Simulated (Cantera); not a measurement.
Input (Python, Cantera) and output of one run.

```python
import numpy as np
import cantera as ct

gas_names = """
    NaOH H2O2
""".split()
cond_names = """
    Na(cr) Na(L)
""".split()


# ... load() reads the species with a 1 bar reference pressure and builds the phases ...
species = {s.name: s for s in load("nasa_gas.yaml", gas_names) + load("nasa_condensed.yaml", cond_names)}
# Each term lists the table entries of one substance; the one whose range holds T is used.
reactions = {
    '2 NaOH(g) = 2 Na + H2O2(g)':
        [(-2, ['NaOH']), (2, ['Na(cr)', 'Na(L)']), (1, ['H2O2'])],
}


def pick(names, T):
    return next(species[n] for n in names if species[n].thermo.min_temp <= T <= species[n].thermo.max_temp)


results = []
for label, terms in reactions.items():
    print(label)
    print("     T/K   dH/kJ  dS/(J/K)   dG/kJ   log10 K")
    for T in [400, 450, 500, 550, 600, 650, 700, 750, 800]:
        used = [(nu, pick(names, T)) for nu, names in terms]
        dH = sum(nu * s.thermo.h(T) for nu, s in used) / 1e6
        dS = sum(nu * s.thermo.s(T) for nu, s in used) / 1e3
        dG = dH - T * dS / 1e3
        logK = -dG * 1e6 / (ct.gas_constant * T * np.log(10))
        results.append((label, T, dH, dS, dG, logK, [s.name for _, s in used]))
        print(f"{T:8g} {dH:8.1f} {dS:8.1f} {dG:8.1f} {logK:8.2f}")
```

Result:

```
2 NaOH(g) = 2 Na + H2O2(g)
     T/K   dH/kJ  dS/(J/K)   dG/kJ   log10 K
     400    265.0   -104.2    306.6   -40.04
     450    265.4   -103.3    311.8   -36.20
     500    265.8   -102.4    317.0   -33.11
     550    266.1   -101.7    322.1   -30.59
     600    266.5   -101.0    327.1   -28.48
     650    267.0   -100.4    332.2   -26.69
     700    267.4    -99.7    337.2   -25.16
     750    267.8    -99.1    342.2   -23.83
     800    268.3    -98.5    347.1   -22.66
```

Source: NASA polynomial tables (part measured, part estimated), evaluated in Cantera. Condensed species are held in their standard states even where they would react or evaporate.
